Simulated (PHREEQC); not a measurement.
Part of a PHREEQC output (ion-association model, phreeqc.dat) (species under 1e-09 mol/kgw left out):

```
Initial solution 1.

-----------------------------Solution composition------------------------------

	Elements           Molality       Moles

	C(4)              9.400e-02   9.400e-02
	N(-3)             1.120e-01   1.120e-01
	S(-2)             1.800e-02   1.800e-02
	Tma               1.800e-02   1.800e-02

----------------------------Description of solution----------------------------

                                       pH  =   7.511      Charge balance
                                       pe  =   4.000
    Specific Conductance (µS/cm,  75°C)  = 22469
                        Density (g/cm³)  =   0.97932
                               Volume (L)  =   1.03091
                        Activity of water  =   0.996
                 Ionic strength (mol/kgw)  =   1.073e-01
                       Mass of water (kg)  =   1.000e+00
                 Total alkalinity (eq/kg)  =   1.300e-01
                       Total CO2 (mol/kg)  =   9.400e-02
                       Temperature (°C)  =  75.00
                  Electrical balance (eq)  =  -7.633e-17
 Percent error, 100*(Cat-|An|)/(Cat+|An|)  =  -0.00
                               Iterations  =   5
                                  Total H  = 1.115458e+02
                                  Total O  = 5.578390e+01

----------------------------Distribution of species----------------------------

                                               Log       Log       Log    mole V
   Species          Molality    Activity  Molality  Activity     Gamma  cm³/mol

   OH-             9.018e-06   6.634e-06    -5.045    -5.178    -0.133     -3.87
   H+              3.815e-08   3.081e-08    -7.419    -7.511    -0.093      0.00
   H2O             5.551e+01   9.959e-01     1.744    -0.002     0.000     18.48
C(4)          9.400e-02
   HCO3-           8.919e-02   6.831e-02    -1.050    -1.166    -0.116     26.25
   CO2             4.328e-03   4.436e-03    -2.364    -2.353     0.011     37.08
   CO3-2           4.829e-04   1.661e-04    -3.316    -3.780    -0.463     -6.66
   (CO2)2          1.221e-06   1.252e-06    -5.913    -5.902     0.011     74.15
N(-3)         1.120e-01
   NH4+            8.884e-02   6.364e-02    -1.051    -1.196    -0.145     18.33
   NH3             2.316e-02   2.374e-02    -1.635    -1.625     0.011     24.50
S(-2)         1.800e-02
   HS-             1.667e-02   1.226e-02    -1.778    -1.911    -0.133     21.27
   H2S             1.324e-03   1.357e-03    -2.878    -2.867     0.011     37.28
   S-2             2.705e-06   9.030e-07    -5.568    -6.044    -0.477     (0)
Tma           1.800e-02
   Tma+            1.800e-02   1.340e-02    -1.745    -1.873    -0.128     (0)

------------------------------Saturation indices-------------------------------

  Phase               SI** log IAP   log K(348 K,   1 atm)

  CO2(g)           -0.48     -2.35   -1.87  CO2
  H2(g)           -23.22    -26.36   -3.13  H2
  H2O(g)           -0.42     -0.00    0.42  H2O
  H2S(g)           -1.49     -9.42   -7.93  H2S
  NH3(g)           -2.56     -1.62    0.93  NH3
  O2(g)           -22.75    -25.85   -3.10  O2
  Sulfur           16.27     20.16    3.88  S

**For a gas, SI = log10(fugacity). Fugacity = pressure * phi / 1 atm.
  For ideal gases, phi = 1.
```

What share of the S does its main species hold, and what mean charge does dissolved S carry?

HS- holds 93 % of the S; over all its species the charge per S is -0.93.

This is a speciation only: nothing precipitates in the calculation. Carbamate, which ammonia and carbonate form, is missing from the database. (CH3)4N+ isn't in the database: it is added as a free cation with an ion size of 4 Å. At this temperature some constants are extrapolated from 25 °C, and those without enthalpy data are left unchanged. Rows of some solids may be left out of the saturation table. The pe isn't typed and stays at its default of 4, so the indices of metals, sulfur and redox gases mean little. The printed conductance leaves out ions that have no diffusion coefficient in the database. Solids whose constants lack an enthalpy keep their 25 °C log K in the table.
